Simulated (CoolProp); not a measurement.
The fluid at 447.34 K and 0.735 MPa expands adiabatically to 0.0621 MPa with isentropic efficiency 0.85. The same conditions are run with several fluids, on thermodynamics alone (safety and materials aside).

Model: reference Helmholtz-energy equation of state of each fluid (propane: Lemmon 2009; chloromethane (R40): Thol 2014; CHF3 (R23): Penoncello 2003; 1-butene: Lemmon 2005; R407C: Lemmon 2003), in CoolProp. Blends and air are pseudo-pure fits.

Q: Rank propane, chloromethane (R40), CHF3 (R23), 1-butene, R407C by work (kJ/kg), highest first.

A: propane (157), 1-butene (123), chloromethane (R40) (122), CHF3 (R23) (93.8), R407C (79.3)

```csv
fluid,final temperature (K),final density (kg/m³)
propane,371.2,0.892
chloromethane (R40),307.8,1.24
CHF3 (R23),335.3,1.56
1-butene,379.5,1.11
R407C,363.5,1.78
```
